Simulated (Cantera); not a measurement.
Input: 1 mol CF4, 0.29 mol Si, 0.017 mol F2, equilibrated at 2123 K and 1.33 mbar.

Cantera equilibrium calculation (NASA polynomials, part measured and part estimated; ideal gas, pure solids and liquids). Candidate condensed phases: C, Si, SiC; 23 gas species. The tables' values for SiF3 are old estimates; treat these amounts as uncertain. Gases not in the tables: C2F6 and larger saturated fluorocarbons. The numbers say what is thermodynamically allowed, not how fast it happens.

Problem. What is the equilibrium state?

Solution. 
```json
{
 "x(CF2)": "0.330",
 "x(F)": "0.315",
 "x(CF4)": "0.172",
 "x(SiF4)": "0.171",
 "x(CF3)": "0.00889",
 "x(CF)": "0.00259",
 "x(SiF3)": "0.000104",
 "x(C2F2)": "5.57e-6",
 "x(C2F4)": "2.70e-6",
 "n(C(graphite))": "0.128 mol",
 "gas_amount": "1.696 mol",
 "log10 activity of Si(l) (absent)": "-16.87"
}
```
